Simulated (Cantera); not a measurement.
Predominance diagram of Fe at 1175 K against the partial pressures of O2 and H2O (log10, bar). Source: NASA polynomial tables (part measured, part estimated), evaluated in Cantera. Candidates: Fe(α), FeO(s), Fe(OH)2(s), Fe(OH)3(s), Fe2O3(s), Fe3O4(s). Only these pure phases compete in this equilibrium. FeO: taken at fixed stoichiometry.

```
log p(H2O) \ log p(O2)
        columns: -16, -15, -14, -13, -12, -11, -10, -9, -8, -7, -6, -5, -4, -3, -2, -1, 0, 1
      0  A A A B B B B B B B C C C C C C C C
   -1.5  A A A B B B B B B B C C C C C C C C
   -3.1  A A A B B B B B B B C C C C C C C C
   -4.6  A A A B B B B B B B C C C C C C C C
   -6.2  A A A B B B B B B B C C C C C C C C
   -7.7  A A A B B B B B B B C C C C C C C C
   -9.3  A A A B B B B B B B C C C C C C C C
  -10.8  A A A B B B B B B B C C C C C C C C
  -12.4  A A A B B B B B B B C C C C C C C C
  -13.9  A A A B B B B B B B C C C C C C C C
  -15.5  A A A B B B B B B B C C C C C C C C
    -17  A A A B B B B B B B C C C C C C C C
```

A: FeO(s); B: Fe3O4(s); C: Fe2O3(s).
